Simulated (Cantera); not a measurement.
An isothermal, constant-pressure homogeneous reactor starts with 0.247 % C₂H₄, 0.782 % O₂, 99.0 % N₂, at 1325 K and 7.40 bar.

Model: GRI-Mech 3.0 (53 species, 325 reactions), integrated in Cantera. GRI-Mech 3.0 was tuned for natural gas; its chemistry of ethylene as a main component is partial and can be far from experiment.

One state of this run: x C₂H₄ = <1e-12; x O₂ = 0.000395; x HCO = <1e-12; x NO = 6.20e-7; x CO₂ = 0.00495; x CO = 7.24e-8. x: mole fraction; the columns are a selection and need not sum to one.

Task: Which value of t (s) does it belong to?
A. 6.47e-6
B. 0.477
C. 0.00176
D. 4.19e-5

Result: B, 0.477
